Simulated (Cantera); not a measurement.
What does this Cantera script print?

```python
import numpy as np
import cantera as ct

gas_names = [...]  # 93 gases of nasa_gas.yaml made of C, H, N, Ti
cond_names = """
    C(gr) C6H6(L) C7H8(L) C8H18(L),n-octa Ti(a) Ti(b) Ti(L) TiC(s) TiC(L) TiN(s) TiN(L)
""".split()


# ... load() reads the species with a 1 bar reference pressure and builds the phases ...
atoms = {
    'Ti(NMe2)4': {'Ti': 1, 'C': 8, 'H': 24, 'N': 4},
    'CH4': {'C': 1, 'H': 4},
    'N2': {'N': 2},
}
top_T = {'C(gr)': 4500}  # K; cautious upper limits of use, not melting points


# ... equilibrate(T, P, feed) seeds the gas with the atoms and calls Mixture.equilibrate('TP', solver="vcs", rtol=1e-11, max_steps=5000) ...
results = []
feed = {'Ti(NMe2)4': 1, 'CH4': 0.13, 'N2': 20}  # mol
T = 1650  # K
for P in [10, 32, 100, 320, 1000, 3200, 10000, 32000, 100000]:
    mix = equilibrate(T, P, feed)
    results.append((T, P, feed, dict(zip(mix.species_names, mix.species_moles))))
    x = sorted(zip(gas.X, gas.species_names), reverse=True)
    print(f"T = {T:g} K  P = {P:g} Pa  gas = {mix.phase_moles(0):.4g} mol")
    print("   x: " + "  ".join(f"{s} {v:.3e}" for v, s in x if v > 1e-05))
    print("   condensed (mol): " + ("  ".join(f"{mix.phase(i).name} {mix.phase_moles(i):.4g}"
          for i in range(1, mix.n_phases) if mix.phase_moles(i) > 1e-12) or "none"))
```

It prints:

```
T = 1650 K  P = 10 Pa  gas = 34.35 mol
   x: N2 6.397e-01  H2 3.535e-01  H 5.401e-03  HCN 1.314e-03  HNC 3.451e-05  C2H2,acetylene 1.612e-05
   condensed (mol): C(gr) 7.083  TiC(s) 1
T = 1650 K  P = 32 Pa  gas = 34.31 mol
   x: N2 6.405e-01  H2 3.551e-01  H 3.026e-03  HCN 1.318e-03  HNC 3.461e-05  C2H2,acetylene 1.620e-05
   condensed (mol): C(gr) 7.082  TiC(s) 1
T = 1650 K  P = 100 Pa  gas = 34.29 mol
   x: N2 6.409e-01  H2 3.560e-01  H 1.714e-03  HCN 1.320e-03  HNC 3.466e-05  C2H2,acetylene 1.624e-05
   condensed (mol): C(gr) 7.082  TiC(s) 1
T = 1650 K  P = 320 Pa  gas = 34.28 mol
   x: N2 6.412e-01  H2 3.565e-01  HCN 1.321e-03  H 9.589e-04  HNC 3.469e-05  C2H2,acetylene 1.626e-05
   condensed (mol): C(gr) 7.082  TiC(s) 1
T = 1650 K  P = 1000 Pa  gas = 34.27 mol
   x: N2 6.413e-01  H2 3.568e-01  HCN 1.322e-03  H 5.426e-04  HNC 3.471e-05  C2H2,acetylene 1.627e-05
   condensed (mol): C(gr) 7.082  TiC(s) 1
T = 1650 K  P = 3200 Pa  gas = 34.27 mol
   x: N2 6.414e-01  H2 3.569e-01  HCN 1.322e-03  H 3.034e-04  HNC 3.472e-05  C2H2,acetylene 1.628e-05
   condensed (mol): C(gr) 7.082  TiC(s) 1
T = 1650 K  P = 10000 Pa  gas = 34.26 mol
   x: N2 6.414e-01  H2 3.570e-01  HCN 1.322e-03  H 1.716e-04  HNC 3.473e-05  CH4 1.694e-05  C2H2,acetylene 1.629e-05
   condensed (mol): C(gr) 7.082  TiC(s) 1
T = 1650 K  P = 32000 Pa  gas = 33.76 mol
   x: N2 6.362e-01  H2 3.623e-01  HCN 1.326e-03  H 9.666e-05  CH4 5.582e-05  HNC 3.484e-05  C2H2,acetylene 1.653e-05
   condensed (mol): C(gr) 8.081  TiN(s) 1
T = 1650 K  P = 100000 Pa  gas = 33.75 mol
   x: N2 6.363e-01  H2 3.621e-01  HCN 1.326e-03  CH4 1.743e-04  H 5.467e-05  HNC 3.483e-05  C2H2,acetylene 1.652e-05
   condensed (mol): C(gr) 8.077  TiN(s) 1
```

Cantera equilibrium calculation (NASA polynomials, part measured and part estimated; ideal gas, pure solids and liquids). The feed counts by its element totals alone. TiN, TiC: taken at fixed stoichiometry. Condensed phases not in the tables: solid solutions among these carbides, nitrides and lower oxides.
